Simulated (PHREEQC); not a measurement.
A made-up water analysis in mg/kgw, 29 °C, pH 7.07, pe 11.4:

```tsv
constituent	mg/kgw
Na	1490
K	610
Ca	2.17
Mg	103
Cl	3130
S(6) as SO4	111
Alkalinity as HCO3	6.01
Sr	26.8
Li	0.159
Ba	2.75
Br	12.6
```

Valence states are taken as typed.

All values are PHREEQC results (ion-association model, wateq4f.dat), not measurements.

No solid was allowed to form.

Task: Order these S species by the share of S that they hold, largest first: MgSO4, SrSO4, SO4-2, KSO4-, NaSO4-.

Result: SO4-2 (75 %), MgSO4 (12 %), NaSO4- (9.3 %), KSO4- (3.2 %), SrSO4 (0.66 %)

The pH is 7.07 and the ionic strength 0.0951 mol/kgw. Saturation is exceeded, for instance for Barite; the values hold only as long as no solid forms. Complexes and solids missing from the database can't appear.
